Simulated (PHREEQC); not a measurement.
Part of a PHREEQC output (ion-association model, wateq4f.dat) (species under 1e-09 mol/kgw left out):

```
Initial solution 1.

-----------------------------Solution composition------------------------------

	Elements           Molality       Moles

	C(4)              1.850e-02   1.850e-02
	Fe(3)             9.600e-04   9.600e-04
	Li                3.700e-02   3.700e-02
	N(5)              2.880e-03   2.880e-03

----------------------------Description of solution----------------------------

                                       pH  =  10.246      Charge balance
                                       pe  =   4.000
                        Activity of water  =   0.999
                 Ionic strength (mol/kgw)  =   4.985e-02
                       Mass of water (kg)  =   1.000e+00
                 Total alkalinity (eq/kg)  =   3.508e-02
                       Total CO2 (mol/kg)  =   1.850e-02
                       Temperature (°C)  =  58.00
                  Electrical balance (eq)  =  -1.826e-11
 Percent error, 100*(Cat-|An|)/(Cat+|An|)  =  -0.00
                               Iterations  =   8
                                  Total H  = 1.110237e+02
                                  Total O  = 5.557601e+01

----------------------------Distribution of species----------------------------

                                               Log       Log       Log    mole V
   Species          Molality    Activity  Molality  Activity     Gamma  cm³/mol

   OH-             1.829e-03   1.466e-03    -2.738    -2.834    -0.096     (0)
   H2O             5.551e+01   9.990e-01     1.744    -0.000     0.000     18.31
C(4)          1.850e-02
   CO3-2           1.285e-02   5.790e-03    -1.891    -2.237    -0.346     (0)
   HCO3-           5.654e-03   4.633e-03    -2.248    -2.334    -0.087     (0)
   CO2             5.058e-07   5.117e-07    -6.296    -6.291     0.005     (0)
Fe(3)         9.600e-04
   Fe(OH)4-        9.455e-04   7.748e-04    -3.024    -3.111    -0.087     (0)
   Fe(OH)3         1.447e-05   1.464e-05    -4.840    -4.835     0.005     (0)
   Fe(OH)2+        2.160e-09   1.770e-09    -8.666    -8.752    -0.087     (0)
Li            3.700e-02
   Li+             3.700e-02   3.050e-02    -1.432    -1.516    -0.084     (0)
N(5)          2.880e-03
   NO3-            2.880e-03   2.292e-03    -2.541    -2.640    -0.099     (0)

------------------------------Saturation indices-------------------------------

  Phase               SI** log IAP   log K(331 K,   1 atm)

  CO2(g)           -4.52     -6.29   -1.77  CO2
  Fe(OH)3(a)        1.02      5.91    4.89  Fe(OH)3
  Goethite          7.97      5.91   -2.06  FeOOH
  H2(g)           -28.49    -31.77   -3.28  H2
  H2O(g)           -0.74     -0.00    0.74  H2O
  Hematite         18.09     11.83   -6.26  Fe2O3
  Maghemite         5.44     11.83    6.39  Fe2O3
  O2(g)           -16.19    -19.25   -3.06  O2

**For a gas, SI = log10(fugacity). Fugacity = pressure * phi / 1 atm.
  For ideal gases, phi = 1.
```

**Question.** What share of the C does its main species hold, and what mean charge does dissolved C carry?

**Answer.** CO3-2 holds 69 % of the C; over all its species the charge per C is -1.69.

Precipitation was switched off in this run. Examples of supersaturated solids here: Hematite (slow to form), Goethite (slow to form). Others may be too. Constants without temperature data keep their 25 °C values here. Rows of some solids may be left out of the saturation table. The pe isn't typed and stays at its default of 4, so the indices of metals, sulfur and redox gases mean little. Solids whose constants lack an enthalpy keep their 25 °C log K in the table.
